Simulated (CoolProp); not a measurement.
The fluid at 293.15 K and 2.28 MPa is throttled through a valve to 0.284 MPa with no heat exchange. The same conditions are run with several fluids, on thermodynamics alone (safety and materials aside).

Model: reference Helmholtz-energy equation of state of each fluid (CHF3 (R23): Penoncello 2003; fluorine: de Reuck 1990; dry air: Lemmon 2000; hydrogen chloride: Thol 2018; nitrogen: Span 2000), in CoolProp. Blends and air are pseudo-pure fits.

Task: Rank CHF3 (R23), fluorine, dry air, hydrogen chloride, nitrogen by temperature change (K), highest first.

Result: fluorine (-3.9), nitrogen (-4.3), dry air (-4.6), CHF3 (R23) (-32.8), hydrogen chloride (-37.1)

```csv
fluid,final density (kg/m³)
CHF3 (R23),9.52
fluorine,4.49
dry air,3.43
hydrogen chloride,5.00
nitrogen,3.32
```
